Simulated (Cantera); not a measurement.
**Gas-phase reforming**

An isothermal, constant-pressure homogeneous reactor starts with CH₄ : CO₂ : H₂ : N₂ = 1 : 0.33 : 0.99 : 0.0035 (molar parts), at 1500 K and 0.133 bar.

Computed with Cantera and GRI-Mech 3.0 (53 species, 325 reactions). GRI-Mech 3.0 stops at C3 and has no aromatics, soot or wall deposition, so with more carbon than oxygen in the feed, carbon stays in small species such as C2H2 where larger ones or solid carbon would form.

| t (s) | x CH₄ | x CO₂ | x H₂ | x CO | x HCO | x H₂O | x CH₂ |
|---|---|---|---|---|---|---|---|
| 4.00e-5 | 0.430 | 0.142 | 0.426 | 1.72e-8 | <1e-12 | 1.70e-8 | <1e-12 |
| 0.000109 | 0.430 | 0.142 | 0.426 | 1.05e-7 | <1e-12 | 1.04e-7 | 6.05e-12 |
| 0.000297 | 0.430 | 0.142 | 0.426 | 7.12e-7 | <1e-12 | 7.11e-7 | 4.62e-11 |
| 0.000810 | 0.430 | 0.142 | 0.426 | 5.04e-6 | <1e-12 | 5.03e-6 | 3.25e-10 |
| 0.00221 | 0.430 | 0.142 | 0.426 | 3.38e-5 | 1.71e-11 | 3.37e-5 | 1.71e-9 |
| 0.00602 | 0.430 | 0.142 | 0.426 | 0.000181 | 1.73e-10 | 0.000180 | 4.60e-9 |
| 0.0164 | 0.428 | 0.141 | 0.427 | 0.000750 | 4.19e-10 | 0.000743 | 7.49e-9 |
| 0.0447 | 0.423 | 0.139 | 0.428 | 0.00248 | 4.62e-10 | 0.00245 | 8.04e-9 |
| 0.122 | 0.409 | 0.133 | 0.434 | 0.00711 | 4.52e-10 | 0.00702 | 7.91e-9 |
| 0.332 | 0.374 | 0.118 | 0.449 | 0.0189 | 4.32e-10 | 0.0187 | 7.61e-9 |
| 0.906 | 0.300 | 0.0841 | 0.478 | 0.0456 | 4.26e-10 | 0.0449 | 7.11e-9 |
| 2.47 | 0.186 | 0.0331 | 0.525 | 0.0863 | 5.25e-10 | 0.0834 | 6.50e-9 |
| 6.73 | 0.0821 | 0.00734 | 0.592 | 0.106 | 7.26e-10 | 0.0929 | 5.29e-9 |
| 18.3 | 0.0367 | 0.00520 | 0.643 | 0.119 | 9.66e-10 | 0.0720 | 3.66e-9 |
| 50.0 | 0.0267 | 0.00340 | 0.675 | 0.147 | 1.25e-9 | 0.0402 | 2.33e-9 |
x: mole fraction; the columns are a selection and need not sum to one.

Equilibrium at this temperature and pressure: CH₄ 0.0193, CO₂ 2.65e-8, H₂ 0.711, CO 0.185, HCO 1.62e-9, H₂O 2.64e-7, CH₂ 1.07e-9 (gas phase only).
